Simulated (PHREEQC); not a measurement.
PHREEQC input (ion-association model, wateq4f.dat):

```
SOLUTION 1
  temp 25
  units mmol/kgw
  pH 7 charge
  Cl 66
  Cd 16
  Na 34
END
```

Output:

```
Initial solution 1.

-----------------------------Solution composition------------------------------

	Elements           Molality       Moles

	Cd                1.600e-02   1.600e-02
	Cl                6.600e-02   6.600e-02
	Na                3.400e-02   3.400e-02

----------------------------Description of solution----------------------------

                                       pH  =   5.762      Charge balance
                                       pe  =   4.000
                        Activity of water  =   0.998
                 Ionic strength (mol/kgw)  =   5.765e-02
                       Mass of water (kg)  =   1.000e+00
                 Total alkalinity (eq/kg)  =   3.980e-17
                       Temperature (°C)  =  25.00
                  Electrical balance (eq)  =   9.128e-13
 Percent error, 100*(Cat-|An|)/(Cat+|An|)  =   0.00
                               Iterations  =   6
                                  Total H  = 1.110124e+02
                                  Total O  = 5.550622e+01

----------------------------Distribution of species----------------------------

                                               Log       Log       Log    mole V
   Species          Molality    Activity  Molality  Activity     Gamma  cm³/mol

   H+              2.039e-06   1.729e-06    -5.691    -5.762    -0.072      0.00
   OH-             7.210e-09   5.781e-09    -8.142    -8.238    -0.096     (0)
   H2O             5.551e+01   9.982e-01     1.744    -0.001     0.000     18.07
Cd            1.600e-02
   CdCl+           9.970e-03   8.105e-03    -2.001    -2.091    -0.090     (0)
   Cd+2            4.560e-03   1.992e-03    -2.341    -2.701    -0.360     (0)
   CdCl2           1.421e-03   1.440e-03    -2.847    -2.842     0.006     (0)
   CdCl3-          4.762e-05   3.871e-05    -4.322    -4.412    -0.090     (0)
   CdOHCl          1.908e-06   1.933e-06    -5.719    -5.714     0.006     (0)
   CdOH+           1.177e-07   9.566e-08    -6.929    -7.019    -0.090     (0)
   Cd2OH+3         6.016e-09   9.332e-10    -8.221    -9.030    -0.809     (0)
   Cd(OH)2         2.928e-12   2.967e-12   -11.533   -11.528     0.006     (0)
   Cd(OH)3-        2.364e-19   1.922e-19   -18.626   -18.716    -0.090     (0)
   Cd(OH)4-2       2.265e-27   9.893e-28   -26.645   -27.005    -0.360     (0)
Cl            6.600e-02
   Cl-             5.304e-02   4.261e-02    -1.275    -1.370    -0.095     (0)
   CdCl+           9.970e-03   8.105e-03    -2.001    -2.091    -0.090     (0)
   CdCl2           1.421e-03   1.440e-03    -2.847    -2.842     0.006     (0)
   CdCl3-          4.762e-05   3.871e-05    -4.322    -4.412    -0.090     (0)
   CdOHCl          1.908e-06   1.933e-06    -5.719    -5.714     0.006     (0)
H(0)          4.175e-23
   H2              2.088e-23   2.116e-23   -22.680   -22.675     0.006     (0)
Na            3.400e-02
   Na+             3.400e-02   2.771e-02    -1.469    -1.557    -0.089     (0)
O(0)          0.000e+00
   O2              0.000e+00   0.000e+00   -47.038   -47.032     0.006     (0)

------------------------------Saturation indices-------------------------------

  Phase               SI** log IAP   log K(298 K,   1 atm)

  Cd(gamma)       -24.29    -10.70   13.59  Cd
  Cd(OH)2          -4.83      8.82   13.65  Cd(OH)2
  Cd(OH)2(a)       -4.91      8.82   13.73  Cd(OH)2
  CdCl2            -4.76     -5.44   -0.68  CdCl2
  CdCl2:2.5H2O     -3.50     -5.44   -1.94  CdCl2:2.5H2O
  CdCl2:H2O        -3.73     -5.44   -1.71  CdCl2:H2O
  CdMetal         -24.19    -10.70   13.49  Cd
  CdOHCl           -1.83      1.69    3.52  CdOHCl
  H2(g)           -19.52    -22.67   -3.15  H2
  H2O(g)           -1.51     -0.00    1.51  H2O
  Halite           -4.51     -2.93    1.58  NaCl
  Monteponite      -4.95      8.82   13.77  CdO
  O2(g)           -44.14    -47.03   -2.89  O2

**For a gas, SI = log10(fugacity). Fugacity = pressure * phi / 1 atm.
  For ideal gases, phi = 1.
```

Precipitation was switched off in this run. Rows of some solids may be left out of the saturation table. The pe isn't typed and stays at its default of 4, so the indices of metals, sulfur and redox gases mean little.
